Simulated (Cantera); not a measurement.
Input: 1 mol SiC, 2.7 mol CO2, 16 mol N2, equilibrated at 1427 °C and 60.8 Torr.

Method: chemical equilibrium by Gibbs-energy minimisation in Cantera with the NASA 1993 tables (ideal gas, pure condensed phases). Candidate condensed phases: C, Si, SiC, SiO2, Si2N2O, Si3N4; 34 gas species. Mutual solubility and eutectic melting of coexisting phases are not modelled. The tables hold silica as quartz up to 1696 K and as liquid above; real silica turns to tridymite and cristobalite and melts near 1996 K. The numbers say what is thermodynamically allowed, not how fast it happens.

Base state: N2 0.806, CO 0.187, SiO 0.00759, CO2 2.46e-5 (mole fractions); condensed: SiO2(condensed) + Si2N2O(s).

### Question
What changes in the equilibrium state with this change: temperature from 1427 °C to 1777 °C?

### Answer
| species | before | after |
|---|---|---|
| N2 | 0.806 | 0.797 |
| CO | 0.187 | 0.180 |
| SiO | 0.00759 | 0.0188 |
| CO2 | 2.46e-5 | 0.00384 |
| SiO2(condensed), mol | 0.750 | 0 |
| Si2N2O(s), mol | 0.0501 | 0 |
| SiO2(l), mol | 0 | 0.623 |
